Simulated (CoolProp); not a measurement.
Isopentane at 298.15 K and 0.00497 MPa is throttled through a valve to 0.00101 MPa with no heat exchange. Each further row changes one setting.

Model: reference Helmholtz-energy equation of state, Lemmon 2006, in CoolProp. It is a short technical equation, of lower accuracy than the large ones.

```
case                          final density (kg/m³)
----------------------------  ---------------------
as stated                                    0.0294
outlet pressure 0.000303 MPa                0.00882
outlet pressure 0.00131 MPa                  0.0382
```
